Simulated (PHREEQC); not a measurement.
PHREEQC input (ion-association model, wateq4f.dat):

```
SOLUTION_SPECIES
  PO4-3 + 3H+ = H3PO4  # constants of phreeqc.dat
    -log_k 21.721
    -delta_h -10.1 kJ
SOLUTION 1
  temp 25
  units mol/kgw
  pH 7 charge
  P 0.0015
  K 0.0015
  Na 0.29
  S(6) 0.003
  Zn 0.003
END
```

Output (species under 1e-12 mol/kgw left out):

```
Initial solution 1.

-----------------------------Solution composition------------------------------

	Elements           Molality       Moles

	K                 1.500e-03   1.500e-03
	Na                2.900e-01   2.900e-01
	P                 1.500e-03   1.500e-03
	S(6)              3.000e-03   3.000e-03
	Zn                3.000e-03   3.000e-03

----------------------------Description of solution----------------------------

                                       pH  =  13.272      Charge balance
                                       pe  =   4.000
                        Activity of water  =   0.990
                 Ionic strength (mol/kgw)  =   2.999e-01
                       Mass of water (kg)  =   1.000e+00
                 Total alkalinity (eq/kg)  =   2.900e-01
                       Temperature (°C)  =  25.00
                  Electrical balance (eq)  =  -2.778e-12
 Percent error, 100*(Cat-|An|)/(Cat+|An|)  =  -0.00
                               Iterations  =  13
                                  Total H  = 1.112995e+02
                                  Total O  = 5.581125e+01

----------------------------Distribution of species----------------------------

                                               Log       Log       Log    mole V
   Species          Molality    Activity  Molality  Activity     Gamma  cm³/mol

   OH-             2.754e-01   1.856e-01    -0.560    -0.731    -0.171     (0)
   H2O             5.551e+01   9.902e-01     1.744    -0.004     0.000     18.07
K             1.500e-03
   K+              1.495e-03   1.018e-03    -2.825    -2.992    -0.167     (0)
   KSO4-           5.456e-06   3.937e-06    -5.263    -5.405    -0.142     (0)
   KHPO4-          2.264e-08   1.634e-08    -7.645    -7.787    -0.142     (0)
Na            2.900e-01
   Na+             2.892e-01   2.095e-01    -0.539    -0.679    -0.140     (0)
   NaSO4-          8.013e-04   5.783e-04    -3.096    -3.238    -0.142     (0)
   NaHPO4-         4.661e-06   3.364e-06    -5.332    -5.473    -0.142     (0)
P             1.500e-03
   PO4-3           1.463e-03   6.949e-05    -2.835    -4.158    -1.323     (0)
   HPO4-2          3.190e-05   8.233e-06    -4.496    -5.084    -0.588     (0)
   NaHPO4-         4.661e-06   3.364e-06    -5.332    -5.473    -0.142     (0)
   KHPO4-          2.264e-08   1.634e-08    -7.645    -7.787    -0.142     (0)
   H2PO4-          9.815e-12   7.083e-12   -11.008   -11.150    -0.142     (0)
S(6)          3.000e-03
   SO4-2           2.193e-03   5.507e-04    -2.659    -3.259    -0.600     (0)
   NaSO4-          8.013e-04   5.783e-04    -3.096    -3.238    -0.142     (0)
   KSO4-           5.456e-06   3.937e-06    -5.263    -5.405    -0.142     (0)
Zn            3.000e-03
   Zn(OH)4-2       2.641e-03   7.646e-04    -2.578    -3.117    -0.538     (0)
   Zn(OH)3-        3.548e-04   2.602e-04    -3.450    -3.585    -0.135     (0)
   Zn(OH)2         4.142e-06   4.439e-06    -5.383    -5.353     0.030     (0)
   ZnOH+           2.843e-11   2.085e-11   -10.546   -10.681    -0.135     (0)

------------------------------Saturation indices-------------------------------

  Phase               SI** log IAP   log K(298 K,   1 atm)

  Bianchite       -16.51    -18.27   -1.76  ZnSO4:6H2O
  Goslarite       -16.32    -18.28   -1.96  ZnSO4:7H2O
  H2(g)           -34.54    -37.69   -3.15  H2
  H2O(g)           -1.51     -0.00    1.51  H2O
  Mirabilite       -3.55     -4.66   -1.11  Na2SO4:10H2O
  O2(g)           -14.11    -17.00   -2.89  O2
  Thenardite       -4.44     -4.62   -0.18  Na2SO4
  Zincite(c)        0.41     11.55   11.14  ZnO
  Zincosite       -21.26    -18.25    3.01  ZnSO4
  Zn(OH)2-a        -0.90     11.55   12.45  Zn(OH)2
  Zn(OH)2-b        -0.20     11.55   11.75  Zn(OH)2
  Zn(OH)2-c        -0.65     11.55   12.20  Zn(OH)2
  Zn(OH)2-e         0.05     11.55   11.50  Zn(OH)2
  Zn(OH)2-g        -0.16     11.55   11.71  Zn(OH)2
  Zn2(OH)2SO4     -14.20     -6.70    7.50  Zn2(OH)2SO4
  Zn3(PO4)2:4w    -21.26    -53.30  -32.04  Zn3(PO4)2:4H2O
  Zn3O(SO4)2      -43.96    -24.94   19.02  ZnO:2ZnSO4
  Zn4(OH)6SO4     -12.01     16.39   28.40  Zn4(OH)6SO4
  ZnMetal         -48.75    -22.99   25.76  Zn
  ZnO(a)            0.24     11.55   11.31  ZnO
  ZnSO4:H2O       -17.68    -18.25   -0.57  ZnSO4:H2O

**For a gas, SI = log10(fugacity). Fugacity = pressure * phi / 1 atm.
  For ideal gases, phi = 1.
```

No solid was allowed to form. Examples of supersaturated solids here: Zincite(c) (slow to form). Others may be too. Species that the database lacks are ignored. H3PO4, which wateq4f.dat lacks, is added to it with the constant of phreeqc.dat. The database has no phosphate complexes of Zn. Rows of some solids may be left out of the saturation table. The pe isn't typed and stays at its default of 4, so the indices of metals, sulfur and redox gases mean little.
